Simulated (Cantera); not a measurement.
Cantera with NASA thermochemical tables; ideal gases at 1 bar, condensed phases pure. Values are per mole of reaction as written; species without (g) are pure solids or liquids, kept so even where they would boil at 1 bar.

4 O₃(g) + 6 K(g) + 3 S → 3 K₂SO₄, with ΔH° = -5414.4 kJ and ΔS° = -1487.5 J/K at 300 K.

Question: How far is the shortcut ΔG° ≈ ΔH°(300 K) − T·ΔS°(300 K) from the full temperature-dependent value at 725, 775, 825, 875, 925, 975, 1025, 1075 K?

Answer: 
```json
[
 {"T (K)": "725", "shortcut (kJ)": "-4335.9", "full (kJ)": "-4341.7", "difference (kJ)": "5.7", "difference in log10 K": "-0.41", "condensed phases": "S(l), K₂SO₄(s)"},
 {"T (K)": "775", "shortcut (kJ)": "-4261.6", "full (kJ)": "-4269.5", "difference (kJ)": "8.0", "difference in log10 K": "-0.54", "condensed phases": "S(l), K₂SO₄(s)"},
 {"T (K)": "825", "shortcut (kJ)": "-4187.2", "full (kJ)": "-4197.9", "difference (kJ)": "10.8", "difference in log10 K": "-0.68", "condensed phases": "S(l), K₂SO₄(s)"},
 {"T (K)": "875", "shortcut (kJ)": "-4112.8", "full (kJ)": "-4127.4", "difference (kJ)": "14.6", "difference in log10 K": "-0.87", "condensed phases": "S(l), K₂SO₄(s)"},
 {"T (K)": "925", "shortcut (kJ)": "-4038.4", "full (kJ)": "-4058.1", "difference (kJ)": "19.7", "difference in log10 K": "-1.11", "condensed phases": "S(l), K₂SO₄(s)"},
 {"T (K)": "975", "shortcut (kJ)": "-3964.1", "full (kJ)": "-3989.2", "difference (kJ)": "25.1", "difference in log10 K": "-1.35", "condensed phases": "S(l), K₂SO₄(s)"},
 {"T (K)": "1025", "shortcut (kJ)": "-3889.7", "full (kJ)": "-3920.6", "difference (kJ)": "30.9", "difference in log10 K": "-1.58", "condensed phases": "S(l), K₂SO₄(s)"},
 {"T (K)": "1075", "shortcut (kJ)": "-3815.3", "full (kJ)": "-3852.4", "difference (kJ)": "37.1", "difference in log10 K": "-1.80", "condensed phases": "S(l), K₂SO₄(s)"}
]
```
The shortcut ignores heat capacities and the phase changes listed.
